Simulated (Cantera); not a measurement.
An isothermal, constant-pressure homogeneous reactor starts with C₂H₄ : O₂ : N₂ = 0.024 : 0.048 : 1 (molar parts), equivalence ratio 1.5, at 948 K and 1.30 bar. Integrator tolerance rtol = 1e-08.

Cantera simulation using GRI-Mech 3.0 (53 species, 325 reactions); the numbers are that mechanism's predictions, not measurements. GRI-Mech 3.0 was tuned for natural gas; its chemistry of ethylene as a main component is partial and can be far from experiment. Below about 1000 K GRI-Mech 3.0 lacks low-temperature oxidation paths. The temperature is held fixed by assumption; the heat of reaction is taken as removed at once.

What does this change do: temperature 948 to 1023 K?


```csv
quantity,before,after
x(C₂H₄) at 50.0 s,0.000770 (gas-phase equilibrium <1e-12),6.69e-5 (gas-phase equilibrium <1e-12)
x(O₂) at 50.0 s,1.24e-6 (gas-phase equilibrium <1e-12),8.20e-6 (gas-phase equilibrium <1e-12)
x(HCO) at 50.0 s,2.88e-12 (gas-phase equilibrium <1e-12),6.63e-12 (gas-phase equilibrium <1e-12)
x(CH₂O) at 50.0 s,8.99e-8 (gas-phase equilibrium 3.47e-10),2.78e-8 (gas-phase equilibrium 3.35e-10)
x(CO) at 50.0 s,0.0311 (gas-phase equilibrium 0.0187),0.0323 (gas-phase equilibrium 0.0204)
x(C₂H₂) at 50.0 s,5.35e-5 (gas-phase equilibrium <1e-12),1.99e-5 (gas-phase equilibrium <1e-12)
x(CH₂CO) at 50.0 s,9.20e-7 (gas-phase equilibrium <1e-12),1.64e-7 (gas-phase equilibrium <1e-12)
```
